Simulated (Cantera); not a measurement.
Input (Python, Cantera) and output of one run.

```python
import numpy as np
import cantera as ct

gas_names = """
    O2 S2
""".split()
cond_names = """
    Fe(c) FeO(s) FeS(L) Fe2O3(s) Fe3O4(s)
""".split()


# ... load() reads the species with a 1 bar reference pressure and builds the phases ...
species = {s.name: s for s in load("nasa_gas.yaml", gas_names) + load("nasa_condensed.yaml", cond_names)}
T = 1500
g = {n: (s.thermo.h(T) - T * s.thermo.s(T)) / (ct.gas_constant * T * np.log(10)) for n, s in species.items()}
valid = cond_names  # the entries whose range holds T


def stable(la, lb):
    # potentials (over RT ln 10) of the two non-metals from log10 p(O2) and log10 p(S2) in bar
    mu = {}
    mu["O"] = (g["O2"] + la) / 2
    mu["S"] = (g["S2"] + lb) / 2
    cost = {}
    for n in valid:
        c = species[n].composition
        cost[n] = (g[n] - sum(c.get(e, 0) * m for e, m in mu.items())) / c["Fe"]
    return min(cost, key=cost.get)


results = []
for lb in [1, 0, -1, -2, -3, -4, -5, -6, -7, -8, -9, -10]:
    row = [stable(la, lb) for la in [-26, -24.6, -23.3, -21.9, -20.5, -19.2, -17.8, -16.4, -15.1, -13.7, -12.3, -10.9, -9.6, -8.2, -6.8, -5.5, -4.1, -2.7, -1.4, 0]]
    results.append(row)
    print(f"{lb:6.1f}  " + " ".join(f"{valid.index(n):x}" for n in row))
print("key: " + ", ".join(f"{i:x} {n}" for i, n in enumerate(valid)))
```

Result:

```
   1.0  2 2 2 2 2 2 2 2 2 2 2 2 2 2 4 4 4 4 3 3
   0.0  2 2 2 2 2 2 2 2 2 2 2 2 2 2 4 4 4 4 3 3
  -1.0  2 2 2 2 2 2 2 2 2 2 2 2 2 1 4 4 4 4 3 3
  -2.0  2 2 2 2 2 2 2 2 2 2 2 2 2 1 4 4 4 4 3 3
  -3.0  2 2 2 2 2 2 2 2 2 2 2 2 1 1 4 4 4 4 3 3
  -4.0  2 2 2 2 2 2 2 2 2 2 2 1 1 1 4 4 4 4 3 3
  -5.0  0 0 0 0 0 0 0 0 0 0 0 1 1 1 4 4 4 4 3 3
  -6.0  0 0 0 0 0 0 0 0 0 0 0 1 1 1 4 4 4 4 3 3
  -7.0  0 0 0 0 0 0 0 0 0 0 0 1 1 1 4 4 4 4 3 3
  -8.0  0 0 0 0 0 0 0 0 0 0 0 1 1 1 4 4 4 4 3 3
  -9.0  0 0 0 0 0 0 0 0 0 0 0 1 1 1 4 4 4 4 3 3
 -10.0  0 0 0 0 0 0 0 0 0 0 0 1 1 1 4 4 4 4 3 3
key: 0 Fe(c), 1 FeO(s), 2 FeS(L), 3 Fe2O3(s), 4 Fe3O4(s)
```

Standard-state values (1 bar) from the NASA 1993 polynomials, evaluated with Cantera. FeO, FeS: taken at fixed stoichiometry. Part of the grid cannot be reached: there another gas would pass 10 bar, or a non-metal would condense.
